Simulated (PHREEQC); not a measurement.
A solution holds 0.0022 mol/kgw Na2SiO3 and 0.00018 mol/kgw (CH3)4NCl, at 5.2 °C. Closed to the air; pH follows from the charge balance.

All values are PHREEQC results (ion-association model, phreeqc.dat), not measurements.

Give the saturation index SI = log(IAP/K) of SiO2(a) (SiO2), Quartz (SiO2), Chalcedony (SiO2), before anything precipitates. Which could form?

SiO2(a) -1.67; Quartz -0.27; Chalcedony -0.76. All of them are undersaturated. (pH 12.03.)

(CH3)4N+ isn't in the database: it is added as a free cation with an ion size of 4 Å. Constants without temperature data keep their 25 °C values here.
